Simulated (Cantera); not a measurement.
A freely propagating, adiabatic, planar premixed flame of C2H6 : O2 : N2 = 1 : 4.38 : 16.4 (molar parts), unburnt at 575 K and 1000000 Pa; unity-Lewis-number transport, grid criteria slope 0.08 and curve 0.16, no radiation.

Detailed kinetics in Cantera: GRI-Mech 3.0 (53 species, 325 reactions). Unity Lewis numbers drop preferential diffusion, which matters most where H2 and H carry the flame. Burning velocities carry a grid error of a few per cent, more on coarse grids.

Question: Predict: laminar burning velocity; thermal thickness; peak x(C2H4); peak x(CH4); peak x(CH3).

Answer: 
* **laminar burning velocity**: 50.5 cm/s
* **thermal thickness**: 0.0545 mm
* **peak x(C2H4)**: 0.00423
* **peak x(CH4)**: 0.000916
* **peak x(CH3)**: 0.000733
